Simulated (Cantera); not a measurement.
Cantera run:

```python
import numpy as np
import cantera as ct

gas_names = """
    H N2 CL HCL CL2
""".split()
cond_names = """
    NH4CL(a) NH4CL(b)
""".split()


# ... load() reads the species with a 1 bar reference pressure and builds the phases ...
species = {s.name: s for s in load("nasa_gas.yaml", gas_names) + load("nasa_condensed.yaml", cond_names)}
# Each term lists the table entries of one substance; the one whose range holds T is used.
reactions = {
    '2 NH4Cl = 8 H(g) + N2(g) + 2 Cl(g)':
        [(-2, ['NH4CL(a)', 'NH4CL(b)']), (8, ['H']), (1, ['N2']), (2, ['CL'])],
    'N2(g) + 8 HCl(g) = 2 NH4Cl + 3 Cl2(g)':
        [(-1, ['N2']), (-8, ['HCL']), (2, ['NH4CL(a)', 'NH4CL(b)']), (3, ['CL2'])],
}


def pick(names, T):
    return next(species[n] for n in names if species[n].thermo.min_temp <= T <= species[n].thermo.max_temp)


results = []
for label, terms in reactions.items():
    print(label)
    print("     T/K   dH/kJ  dS/(J/K)   dG/kJ   log10 K")
    for T in [500, 525, 550, 575, 600, 625, 650]:
        used = [(nu, pick(names, T)) for nu, names in terms]
        dH = sum(nu * s.thermo.h(T) for nu, s in used) / 1e6
        dS = sum(nu * s.thermo.s(T) for nu, s in used) / 1e3
        dG = dH - T * dS / 1e3
        logK = -dG * 1e6 / (ct.gas_constant * T * np.log(10))
        results.append((label, T, dH, dS, dG, logK, [s.name for _, s in used]))
        print(f"{T:8g} {dH:8.1f} {dS:8.1f} {dG:8.1f} {logK:8.2f}")
```

Output:

```
2 NH4Cl = 8 H(g) + N2(g) + 2 Cl(g)
     T/K   dH/kJ  dS/(J/K)   dG/kJ   log10 K
     500   2617.1   1256.7   1988.8  -207.76
     525   2618.5   1259.5   1957.3  -194.74
     550   2619.8   1261.9   1925.8  -182.89
     575   2621.0   1264.0   1894.2  -172.07
     600   2622.1   1265.7   1862.6  -162.15
     625   2623.0   1267.2   1830.9  -153.02
     650   2623.7   1268.4   1799.2  -144.59
N2(g) + 8 HCl(g) = 2 NH4Cl + 3 Cl2(g)
     T/K   dH/kJ  dS/(J/K)   dG/kJ   log10 K
     500    124.7   -791.7    520.6   -54.38
     525    125.4   -790.3    540.3   -53.76
     550    126.3   -788.8    560.1   -53.19
     575    127.2   -787.0    579.8   -52.67
     600    128.3   -785.2    599.4   -52.18
     625    129.5   -783.2    619.0   -51.74
     650    130.9   -781.1    638.6   -51.32
```

Source: NASA polynomial tables (part measured, part estimated), evaluated in Cantera. Condensed species are held in their standard states even where they would react or evaporate.
